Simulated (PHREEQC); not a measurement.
A made-up water analysis in mg/kgw, 20 °C, pH 6.33, pe 10.3:

| constituent | mg/kgw |
|---|---|
| Na | 5530 |
| K | 18.9 |
| Ca | 817 |
| Mg | 578 |
| Cl | 11300 |
| S(6) as SO4 | 342 |
| Alkalinity as HCO3 | 0.0248 |
| Ba | 2.75 |

Cl is adjusted to close the charge balance.
Valence states are taken as typed.

Model: ion-association model, wateq4f.dat, run in PHREEQC.

* **ionic strength**: 0.372 mol/kgw
* **activity of water**: 0.990

```tsv
species	molality	activity	log γ
Cl-	0.322	0.215	-0.176
Na+	0.240	0.172	-0.144
Mg+2	0.0232	0.00710	-0.513
Ca+2	0.0199	0.00555	-0.556
SO4-2	0.00196	0.000458	-0.632
MgSO4	0.000614	0.000669	0.037
NaSO4-	0.000539	0.000383	-0.148
K+	0.000482	0.000322	-0.176
CaSO4	0.000443	0.000483	0.037
Ba+2	1.90e-5	4.60e-6	-0.617
KSO4-	1.33e-6	9.46e-7	-0.148
BaSO4	9.69e-7	1.06e-6	0.037
HCO3-	7.95e-7	5.65e-7	-0.148
H+	6.03e-7	4.68e-7	-0.110
CO2	5.91e-7	6.43e-7	0.037
MgHCO3+	6.83e-8	4.60e-8	-0.171
```

No solid was allowed to form. Saturation is exceeded, for instance for Barite; the values hold only as long as no solid forms.
